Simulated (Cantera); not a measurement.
Feed: 1 mol Ti, 0.32 mol H2O, 15 mol N2, held at 43.0 mbar.

These are equilibrium values from Cantera (NASA tables, ideal gas, pure condensed phases), not measurements of a reactor. Candidate condensed phases: H2O, Ti, TiN, TiO, TiO2, Ti2O3, Ti3O5, Ti4O7; 27 gas species. Mutual solubility and eutectic melting of coexisting phases are not modelled. TiN: taken at fixed stoichiometry. The numbers say what is thermodynamically allowed, not how fast it happens.

Which condensed phases are stable at each of these points (T (K)): 1423, 1473, 1523, 1573, 1623, 1673, 1723, 1773, 1823, 1873, 1923, 1973, 2023?


```
T (K)   condensed phases  Ti condensed (%)
-----  -----------------  ----------------
1423   TiN(s) + Ti3O5(s)             100.0
1473   TiN(s) + Ti3O5(s)             100.0
1523   TiN(s) + Ti3O5(s)             100.0
1573   TiN(s) + Ti3O5(s)             100.0
1623   TiN(s) + Ti3O5(s)             100.0
1673   TiN(s) + Ti3O5(s)             100.0
1723   TiN(s) + Ti2O3(s)             100.0
1773   TiN(s) + Ti2O3(s)             100.0
1823   TiN(s) + Ti2O3(s)             100.0
1873   TiN(s) + Ti2O3(s)             100.0
1923   TiN(s) + Ti2O3(s)             100.0
1973   TiN(s) + Ti2O3(s)             100.0
2023   TiN(s) + Ti2O3(s)             100.0
```

From 1423 K to 1673 K the condensed part is TiN(s) + Ti3O5(s). From 1723 K to 2023 K the condensed part is TiN(s) + Ti2O3(s).
